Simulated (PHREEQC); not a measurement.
Predominance of Ag at 10 °C: total Ag 2e-07 mol/kgw, F 0.044, in an inert sodium salt; pH is set by adding NaOH or an inert acid, and the ionic strength runs from 0.13 to 0.26 mol/kgw over the map. No CO2 enters from the air. The second axis is pe, inside the stability field of water, with full redox equilibrium. Only these solids could form: Ag2O, AgMetal.  Each point names the form that holds most of the Ag.

Equilibrium calculation in PHREEQC: ion-association model, wateq4f.dat.

Problem. Which form predominates at each of these points? (1) pH 8, pe -1 (Eh -0.06 V); (2) pH 6, pe 9.5 (Eh 0.53 V); (3) pH 9, pe -2.5 (Eh -0.14 V); (4) pH 6, pe 14 (Eh 0.79 V).

Solution. (1) AgMetal (solid); (2) Ag+; (3) AgMetal (solid); (4) Ag+.

Phases and species missing from the database can't appear, and slow reactions may keep a real system off this map. At this temperature some constants are extrapolated from 25 °C, and those without enthalpy data are left unchanged.
